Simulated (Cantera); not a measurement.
## SiC + Si + H2 (sublimation and decomposition of ceramics)

Feed: 1 mol SiC, a varied amount of Si, 3.9 mol H2, equilibrated at 42.0 mbar.

Method: chemical equilibrium by Gibbs-energy minimisation in Cantera with the NASA 1993 tables (ideal gas, pure condensed phases). Candidate condensed phases: C, C6H6, C7H8, C8H18, Si, SiC; 87 gas species. Equilibrium is a limit: real reactors are often held back by kinetics, nucleation or transport.

Problem. Map the stable condensed phases over T = 2202, 2252, 2302, 2352, 2402, 2452, 2502, 2552, 2602, 2652 °C and n(Si) in mol = 0.0063, 0.0091, 0.013, 0.019, 0.028, 0.04, 0.058, 0.084, 0.12, 0.18, 0.26, 0.37.

Solution. 
```
T in °C \ n(Si) in mol
         0.0063 0.0091  0.013  0.019  0.028   0.04  0.058  0.084   0.12   0.18   0.26   0.37
   2652       A      A      A      A      A      A      A      A      A      A      A      A
   2602       A      A      A      A      A      A      A      A      A      A      A      A
   2552       B      B      B      B      B      B      A      A      A      A      A      A
   2502       B      B      B      B      B      B      B      B      B      B      A      A
   2452       B      B      B      B      B      B      B      B      B      B      B      B
   2402       B      B      B      B      B      B      B      B      B      B      B      B
   2352       C      C      C      C      C      C      C      C      C      C      C      D
   2302       C      C      C      C      C      C      C      C      C      D      D      D
   2252       C      C      C      C      C      C      D      D      D      D      D      D
   2202       C      C      C      D      D      D      D      D      D      D      D      D
```
A: gas only; B: C; C: C + SiC; D: SiC.
